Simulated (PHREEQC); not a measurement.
0.13 mol of Quartz (SiO2) reacts with 1 kg of water at 25 °C by the database's rate law, with 76 m² per mol, salt factor 1. Oxygen is held at 0.21 atm. No CO2 enters from the air. Precipitation was switched off in this run.

Base run: PHREEQC, ion-association model, phreeqc.dat. Each further column changes one thing. The table gives pH.

| time (s) | base | surface area ten times larger | temperature from 25 to 40 °C |
|---|---|---|---|
| 3.12e7 | 6.98 | 6.88 | 6.72 |
| 9.38e7 | 6.95 | 6.82 | 6.66 |
| 1.88e8 | 6.92 | 6.80 | 6.62 |
| 2.81e8 | 6.89 | 6.80 | 6.60 |
| 3.44e8 | 6.88 | 6.80 | 6.59 |
| 4.06e8 | 6.87 | 6.80 | 6.59 |
| 5.00e8 | 6.85 | 6.80 | 6.58 |

 At this temperature some constants are extrapolated from 25 °C, and those without enthalpy data are left unchanged.
